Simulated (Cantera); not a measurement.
Mixture: 3.11 % C₂H₄, 17.9 % O₂, 79.0 % N₂, at 2400 Torr, adiabatic and at constant volume. Ignition delay is the time to a rise of 400 K.

Model: GRI-Mech 3.0 (53 species, 325 reactions), integrated in Cantera. GRI-Mech 3.0 was tuned for natural gas; its chemistry of ethylene as a main component is partial and can be far from experiment.

Question: Predict: delay at 1200 K; delay at 1400 K; delay at 1600 K; delay at 1800 K; delay at 2000 K; apparent activation energy between 1800 and 2000 K.

Answer: 
* **delay at 1200 K**: 0.570 ms
* **delay at 1400 K**: 27.6 µs
* **delay at 1600 K**: 10.1 µs
* **delay at 1800 K**: 5.31 µs
* **delay at 2000 K**: 3.20 µs
* **apparent activation energy between 1800 and 2000 K**: 76 kJ/mol
